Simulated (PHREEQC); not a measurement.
Spent oxide etchant (model solution)

A solution holds 0.016 mol HF, 0.099 mol (NH4)2SiF6 and 4.4e-05 mol H3PO4 per kg of water, at 70 °C. Closed to the air; pH follows from the charge balance.

The numbers come from PHREEQC with the ion-association model, phreeqc.dat.

Q: Give the saturation index SI = log(IAP/K) of Chalcedony (SiO2), SiO2(a) (SiO2), before anything precipitates. Which could form?

A: Chalcedony -0.33; SiO2(a) -1.04. All of them are undersaturated. (pH 2.68.)

At this temperature some constants are extrapolated from 25 °C, and those without enthalpy data are left unchanged. SiF6-2 is the database's only silicon fluoride.
